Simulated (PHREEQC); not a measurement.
Dissolve 0.13 mol CdSO4, 3.5e-05 mol KCl and 0.0018 mol MnSO4 per kg of water at 45 °C. It is in equilibrium with CO2 at log p = -2 (atm). Otherwise closed; pH follows from the charge balance.

Computed with PHREEQC (ion-association model, phreeqc.dat).

Task: Give the saturation index SI = log(IAP/K) of Otavite (CdCO3), Rhodochrosite (MnCO3), before anything precipitates. Which could form?

Result: Otavite +0.31; Rhodochrosite -2.32. Supersaturated: Otavite. (pH 5.07.)

Constants without temperature data keep their 25 °C values here.
